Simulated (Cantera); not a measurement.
Charge: 1 mol Cu, 3.9 mol NH3, 16 mol CO, at 1002 °C and 100000 Pa.

Method: chemical equilibrium by Gibbs-energy minimisation in Cantera with the NASA 1993 tables (ideal gas, pure condensed phases). Candidate condensed phases: C, C6H6, C7H8, C8H18, Cu, CuO, Cu(OH)2, Cu2O, H2O; 139 gas species. Rates play no part.

Base state: CO 0.668, H2 0.244, N2 0.0824, CO2 0.00313, H2O 0.00190, CH4 0.000552, HCN 2.31e-5 (mole fractions); condensed: C(graphite) + Cu(s).

Question: What changes in the equilibrium state with this change: temperature from 1002 °C to 752 °C?

Answer: 
```json
[
 {"species": "CO", "before": "0.668", "after": "0.534"},
 {"species": "H2", "before": "0.244", "after": "0.237"},
 {"species": "CO2", "before": "0.00313", "after": "0.0980"},
 {"species": "H2O", "before": "0.00190", "after": "0.0336"},
 {"species": "N2", "before": "0.0824", "after": "0.0931"},
 {"species": "HCN", "before": "2.31e-5", "after": "1.14e-6"},
 {"species": "CH4", "before": "0.000552", "after": "0.00414"},
 {"species": "C(graphite), mol", "before": "0.105", "after": "2.67"},
 {"species": "Cu(s), mol", "before": "1.000", "after": "1.00"}
]
```
